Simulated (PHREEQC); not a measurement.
PHREEQC input (ion-association model, wateq4f.dat):

```
SOLUTION 1
  temp 25
  units mmol/kgw
  pH 7 charge
  Cl 1.5
  S(6) 0.849
  Al 0.54
  Mg 0.039
END
```

Output:

```
Initial solution 1.

-----------------------------Solution composition------------------------------

	Elements           Molality       Moles

	Al                5.400e-04   5.400e-04
	Cl                1.500e-03   1.500e-03
	Mg                3.900e-05   3.900e-05
	S(6)              8.490e-04   8.490e-04

----------------------------Description of solution----------------------------

                                       pH  =   2.868      Charge balance
                                       pe  =   4.000
                        Activity of water  =   1.000
                 Ionic strength (mol/kgw)  =   4.129e-03
                       Mass of water (kg)  =   1.000e+00
                 Total alkalinity (eq/kg)  =  -1.500e-03
                       Temperature (°C)  =  25.00
                  Electrical balance (eq)  =   3.397e-11
 Percent error, 100*(Cat-|An|)/(Cat+|An|)  =   0.00
                               Iterations  =  11
                                  Total H  = 1.110139e+02
                                  Total O  = 5.550961e+01

----------------------------Distribution of species----------------------------

                                               Log       Log       Log    mole V
   Species          Molality    Activity  Molality  Activity     Gamma  cm³/mol

   H+              1.443e-03   1.354e-03    -2.841    -2.868    -0.028      0.00
   OH-             7.929e-12   7.391e-12   -11.101   -11.131    -0.031     (0)
   H2O             5.551e+01   9.999e-01     1.744    -0.000     0.000     18.07
Al            5.400e-04
   Al+3            2.984e-04   1.686e-04    -3.525    -3.773    -0.248     (0)
   AlSO4+          2.368e-04   2.210e-04    -3.626    -3.656    -0.030     (0)
   Al(SO4)2-       3.104e-06   2.897e-06    -5.508    -5.538    -0.030     (0)
   AlOH+2          1.622e-06   1.237e-06    -5.790    -5.908    -0.118     (0)
   AlHSO4+2        3.505e-08   2.655e-08    -7.455    -7.576    -0.121     (0)
   Al(OH)2+        7.657e-09   7.156e-09    -8.116    -8.145    -0.029     (0)
   Al(OH)3         7.776e-13   7.784e-13   -12.109   -12.109     0.000     (0)
   Al(OH)4-        1.160e-15   1.083e-15   -14.935   -14.965    -0.030     (0)
Cl            1.500e-03
   Cl-             1.500e-03   1.398e-03    -2.824    -2.854    -0.030     (0)
H(0)          2.595e-17
   H2              1.298e-17   1.299e-17   -16.887   -16.886     0.000     (0)
Mg            3.900e-05
   Mg+2            3.631e-05   2.776e-05    -4.440    -4.557    -0.117     (0)
   MgSO4           2.694e-06   2.697e-06    -5.570    -5.569     0.000     (0)
   MgOH+           7.950e-14   7.440e-14   -13.100   -13.128    -0.029     (0)
O(0)          0.000e+00
   O2              0.000e+00   0.000e+00   -58.608   -58.607     0.000     (0)
S(6)          8.490e-04
   SO4-2           5.448e-04   4.145e-04    -3.264    -3.383    -0.119     (0)
   AlSO4+          2.368e-04   2.210e-04    -3.626    -3.656    -0.030     (0)
   HSO4-           5.847e-05   5.458e-05    -4.233    -4.263    -0.030     (0)
   Al(SO4)2-       3.104e-06   2.897e-06    -5.508    -5.538    -0.030     (0)
   MgSO4           2.694e-06   2.697e-06    -5.570    -5.569     0.000     (0)
   AlHSO4+2        3.505e-08   2.655e-08    -7.455    -7.576    -0.121     (0)

------------------------------Saturation indices-------------------------------

  Phase               SI** log IAP   log K(298 K,   1 atm)

  Al(OH)3(a)       -5.97      4.83   10.80  Al(OH)3
  Basaluminite    -12.49     10.21   22.70  Al4(OH)10SO4
  Boehmite         -3.75      4.83    8.58  AlOOH
  Brucite         -15.66      1.18   16.84  Mg(OH)2
  Diaspore         -2.05      4.83    6.88  AlOOH
  Epsomite         -5.80     -7.94   -2.14  MgSO4:7H2O
  Gibbsite         -3.28      4.83    8.11  Al(OH)3
  H2(g)           -13.74    -16.89   -3.15  H2
  H2O(g)           -1.51     -0.00    1.51  H2O
  Jurbanite        -1.06     -4.29   -3.23  AlOHSO4
  O2(g)           -55.71    -58.61   -2.89  O2

**For a gas, SI = log10(fugacity). Fugacity = pressure * phi / 1 atm.
  For ideal gases, phi = 1.
```

Precipitation was switched off in this run. Rows of some solids may be left out of the saturation table. The pe isn't typed and stays at its default of 4, so the indices of metals, sulfur and redox gases mean little.
